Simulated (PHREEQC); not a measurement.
PHREEQC input (ion-association model, wateq4f.dat):

```
SOLUTION_SPECIES
  PO4-3 + 3H+ = H3PO4  # constants of phreeqc.dat
    -log_k 21.721
    -delta_h -10.1 kJ
SOLUTION 1
  temp 25
  units mol/kgw
  pH 7 charge
  P 0.0026
  Na 0.0026
  C(4) 1 CO2(g) -3.4
END
```

Output:

```
Initial solution 1.

-----------------------------Solution composition------------------------------

	Elements           Molality       Moles

	C(4)              1.409e-05   1.409e-05  Equilibrium with CO2(g)
	Na                2.600e-03   2.600e-03
	P                 2.600e-03   2.600e-03

----------------------------Description of solution----------------------------

                                       pH  =   4.928      Charge balance
                                       pe  =   4.000
                        Activity of water  =   1.000
                 Ionic strength (mol/kgw)  =   2.628e-03
                       Mass of water (kg)  =   1.000e+00
                 Total alkalinity (eq/kg)  =  -2.328e-16
                       Total CO2 (mol/kg)  =   1.409e-05
                       Temperature (°C)  =  25.00
                  Electrical balance (eq)  =   7.451e-16
 Percent error, 100*(Cat-|An|)/(Cat+|An|)  =   0.00
                               Iterations  =  21
                                  Total H  = 1.110176e+02
                                  Total O  = 5.551665e+01

----------------------------Distribution of species----------------------------

                                               Log       Log       Log    mole V
   Species          Molality    Activity  Molality  Activity     Gamma  cm³/mol

   H+              1.242e-05   1.179e-05    -4.906    -4.928    -0.023      0.00
   OH-             8.986e-10   8.490e-10    -9.046    -9.071    -0.025     (0)
   H2O             5.551e+01   9.999e-01     1.744    -0.000     0.000     18.07
C(4)          1.409e-05
   CO2             1.355e-05   1.355e-05    -4.868    -4.868     0.000     (0)
   HCO3-           5.402e-07   5.112e-07    -6.267    -6.291    -0.024     (0)
   NaHCO3          7.063e-10   7.068e-10    -9.151    -9.151     0.000     (0)
   CO3-2           2.536e-12   2.033e-12   -11.596   -11.692    -0.096     (0)
   NaCO3-          9.837e-14   9.309e-14   -13.007   -13.031    -0.024     (0)
H(0)          1.967e-21
   H2              9.836e-22   9.842e-22   -21.007   -21.007     0.000     (0)
Na            2.600e-03
   Na+             2.600e-03   2.458e-03    -2.585    -2.609    -0.024     (0)
   NaHPO4-         6.512e-08   6.162e-08    -7.186    -7.210    -0.024     (0)
   NaHCO3          7.063e-10   7.068e-10    -9.151    -9.151     0.000     (0)
   NaCO3-          9.837e-14   9.309e-14   -13.007   -13.031    -0.024     (0)
O(0)          0.000e+00
   O2              0.000e+00   0.000e+00   -50.366   -50.366     0.000     (0)
P             2.600e-03
   H2PO4-          2.580e-03   2.441e-03    -2.588    -2.612    -0.024     (0)
   HPO4-2          1.605e-05   1.285e-05    -4.794    -4.891    -0.096     (0)
   H3PO4           4.235e-06   4.238e-06    -5.373    -5.373     0.000     (0)
   NaHPO4-         6.512e-08   6.162e-08    -7.186    -7.210    -0.024     (0)
   PO4-3           8.102e-13   4.915e-13   -12.091   -12.308    -0.217     (0)

------------------------------Saturation indices-------------------------------

  Phase               SI** log IAP   log K(298 K,   1 atm)

  CO2(g)           -3.40     -4.87   -1.47  CO2
  H2(g)           -17.86    -21.01   -3.15  H2
  H2O(g)           -1.51     -0.00    1.51  H2O
  Nahcolite        -8.35     -8.90   -0.55  NaHCO3
  Natron          -15.60    -16.91   -1.31  Na2CO3:10H2O
  O2(g)           -47.47    -50.37   -2.89  O2
  Thermonatrite   -17.04    -16.91    0.12  Na2CO3:H2O
  Trona           -25.02    -25.81   -0.80  NaHCO3:Na2CO3:2H2O

**For a gas, SI = log10(fugacity). Fugacity = pressure * phi / 1 atm.
  For ideal gases, phi = 1.
```

Precipitation was switched off in this run. Species that the database lacks are ignored. H3PO4, which wateq4f.dat lacks, is added to it with the constant of phreeqc.dat. Rows of some solids may be left out of the saturation table. The pe isn't typed and stays at its default of 4, so the indices of metals, sulfur and redox gases mean little.
